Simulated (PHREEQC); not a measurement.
PHREEQC input (ion-association model, wateq4f.dat):

```
SOLUTION 1
  temp 70
  units mmol/kgw
  pH 7 charge
  S(6) 15.56
  Al 8.8
  Mg 1.4
  C(4) 1 CO2(g) -2
END
```

Output (species under 1e-12 mol/kgw left out):

```
Initial solution 1.

-----------------------------Solution composition------------------------------

	Elements           Molality       Moles

	Al                8.800e-03   8.800e-03
	C(4)              1.418e-04   1.418e-04  Equilibrium with CO2(g)
	Mg                1.400e-03   1.400e-03
	S(6)              1.556e-02   1.556e-02

----------------------------Description of solution----------------------------

                                       pH  =   3.032      Charge balance
                                       pe  =   4.000
                        Activity of water  =   1.000
                 Ionic strength (mol/kgw)  =   2.299e-02
                       Mass of water (kg)  =   1.000e+00
                 Total alkalinity (eq/kg)  =  -1.920e-03
                       Total CO2 (mol/kg)  =   1.418e-04
                       Temperature (°C)  =  70.00
                  Electrical balance (eq)  =  -3.998e-13
 Percent error, 100*(Cat-|An|)/(Cat+|An|)  =  -0.00
                               Iterations  =  12
                                  Total H  = 1.110146e+02
                                  Total O  = 5.556887e+01

----------------------------Distribution of species----------------------------

                                               Log       Log       Log    mole V
   Species          Molality    Activity  Molality  Activity     Gamma  cm³/mol

   H+              1.061e-03   9.285e-04    -2.974    -3.032    -0.058      0.00
   OH-             1.958e-10   1.660e-10    -9.708    -9.780    -0.072     (0)
   H2O             5.551e+01   9.997e-01     1.744    -0.000     0.000     18.43
Al            8.800e-03
   AlSO4+          6.711e-03   5.727e-03    -2.173    -2.242    -0.069     (0)
   Al+3            1.206e-03   3.625e-04    -2.919    -3.441    -0.522     (0)
   Al(SO4)2-       7.658e-04   6.536e-04    -3.116    -3.185    -0.069     (0)
   AlOH+2          1.041e-04   5.647e-05    -3.983    -4.248    -0.265     (0)
   Al(OH)2+        1.138e-05   9.770e-06    -4.944    -5.010    -0.066     (0)
   AlHSO4+2        1.668e-06   8.782e-07    -5.778    -6.056    -0.279     (0)
   Al(OH)3         1.762e-08   1.771e-08    -7.754    -7.752     0.002     (0)
   Al(OH)4-        1.249e-10   1.066e-10    -9.904    -9.972    -0.069     (0)
C(4)          1.418e-04
   CO2             1.418e-04   1.425e-04    -3.848    -3.846     0.002     (0)
   HCO3-           8.787e-08   7.542e-08    -7.056    -7.122    -0.066     (0)
   MgHCO3+         5.631e-10   4.789e-10    -9.249    -9.320    -0.070     (0)
Mg            1.400e-03
   MgSO4           7.192e-04   7.230e-04    -3.143    -3.141     0.002     (0)
   Mg+2            6.808e-04   3.743e-04    -3.167    -3.427    -0.260     (0)
   MgHCO3+         5.631e-10   4.789e-10    -9.249    -9.320    -0.070     (0)
   MgOH+           5.785e-11   4.997e-11   -10.238   -10.301    -0.064     (0)
S(6)          1.556e-02
   AlSO4+          6.711e-03   5.727e-03    -2.173    -2.242    -0.069     (0)
   SO4-2           5.612e-03   3.010e-03    -2.251    -2.521    -0.271     (0)
   HSO4-           9.842e-04   8.399e-04    -3.007    -3.076    -0.069     (0)
   Al(SO4)2-       7.658e-04   6.536e-04    -3.116    -3.185    -0.069     (0)
   MgSO4           7.192e-04   7.230e-04    -3.143    -3.141     0.002     (0)
   AlHSO4+2        1.668e-06   8.782e-07    -5.778    -6.056    -0.279     (0)

------------------------------Saturation indices-------------------------------

  Phase               SI** log IAP   log K(343 K,   1 atm)

  Al(OH)3(a)       -2.60      5.66    8.25  Al(OH)3
  Basaluminite     -8.66     14.04   22.70  Al4(OH)10SO4
  Boehmite         -0.22      5.66    5.88  AlOOH
  Brucite         -11.60      2.64   14.24  Mg(OH)2
  CO2(g)           -2.00     -3.85   -1.85  CO2
  Diaspore          1.15      5.66    4.51  AlOOH
  Epsomite         -4.08     -5.95   -1.87  MgSO4:7H2O
  Gibbsite         -0.26      5.66    5.92  Al(OH)3
  H2(g)           -14.06    -17.38   -3.32  H2
  H2O(g)           -0.50     -0.00    0.50  H2O
  Jurbanite         0.30     -2.93   -3.23  AlOHSO4
  Magnesite        -9.02    -17.65   -8.62  MgCO3
  O2(g)           -41.91    -45.00   -3.09  O2

**For a gas, SI = log10(fugacity). Fugacity = pressure * phi / 1 atm.
  For ideal gases, phi = 1.
```

No solid was allowed to form. Complexes and solids missing from the database can't appear. Constants without temperature data keep their 25 °C values here. Rows of some solids may be left out of the saturation table. The pe isn't typed and stays at its default of 4, so the indices of metals, sulfur and redox gases mean little. Solids whose constants lack an enthalpy keep their 25 °C log K in the table.
